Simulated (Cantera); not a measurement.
**Fluorocarbon and chlorocarbon gases: CCl₄ + H₂**

Charge: 1 mol CCl₄, a varied amount of H₂, equilibrated at 2125 K and 6.90 mbar.

Equilibrium computed with Cantera from the NASA thermochemical tables; the gas is ideal and each condensed phase is pure. Candidate condensed phases: C, C₆H₆, C₇H₈, C₈H₁₈; 91 gas species. Rates play no part.

```
n(H₂) (mol)  log p Cl  log p HCl  log p H₂  log p H  n C(graphite)
-----------  --------  ---------  --------  -------  -------------
0.37            -2.25      -2.89     -6.43    -5.66          1.000
0.42            -2.27      -2.84     -6.30    -5.59          1.000
0.48            -2.28      -2.78     -6.15    -5.51          1.000
0.55            -2.30      -2.72     -5.99    -5.43          1.000
0.63            -2.33      -2.66     -5.82    -5.35          1.000
0.72            -2.36      -2.61     -5.65    -5.26          1.000
0.83            -2.39      -2.55     -5.45    -5.16          1.000
0.95            -2.44      -2.49     -5.24    -5.06          1.000
1.1             -2.51      -2.43     -4.99    -4.93          1.000
1.2             -2.56      -2.39     -4.82    -4.85          1.000
1.4             -2.67      -2.33     -4.46    -4.67          1.000
1.6             -2.81      -2.28     -4.09    -4.49          1.000
```
log p: log10 of the partial pressure in bar; n: condensed amount in mol.

From 0.37 mol H₂ to 1.6 mol H₂ the condensed part is C(graphite). The main C-bearing gas is C₂Cl₂ at 0.37 mol H₂ and C₂H₂ (acetylene) at 1.6 mol H₂.
